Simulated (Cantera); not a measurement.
A closed system holds: 1 mol SiO2, 0.49 mol CH4, 0.49 mol N2, 1.5 mol C, held at 0.100 bar.

Equilibrium computed with Cantera from the NASA thermochemical tables; the gas is ideal and each condensed phase is pure. Candidate condensed phases: C, C6H6, C7H8, C8H18, H2O, Si, SiC, SiO2, Si2N2O, Si3N4; 151 gas species. Mutual solubility and eutectic melting of coexisting phases are not modelled. Rates play no part. All values below are at 1750 K.

Base state: CO 0.575, H2 0.342, N2 0.0651, SiO 0.0177, H 0.000430, HCN 0.000281, H2O 1.83e-5 (mole fractions); condensed: SiC(s) + Si2N2O(s).

Problem. What changes in the equilibrium state with this change: C from 1.5 to 0.39 mol?

Solution. 
| species | before | after |
|---|---|---|
| H2 | 0.342 | 0.456 |
| CO | 0.575 | 0.410 |
| N2 | 0.0651 | 0.102 |
| SiO | 0.0177 | 0.0310 |
| H2O | 1.83e-5 | 0.000118 |
| HCN | 0.000281 | 6.01e-5 |
| CO2 | 8.50e-6 | 2.93e-5 |
| H | 0.000430 | 0.000497 |
| SiC(s), mol | 0.343 | 0 |
| Si2N2O(s), mol | 0.303 | 0.271 |
| SiO2(condensed), mol | 0 | 0.391 |
The tables hold silica as quartz up to 1696 K and as liquid above; real silica turns to tridymite and cristobalite and melts near 1996 K.
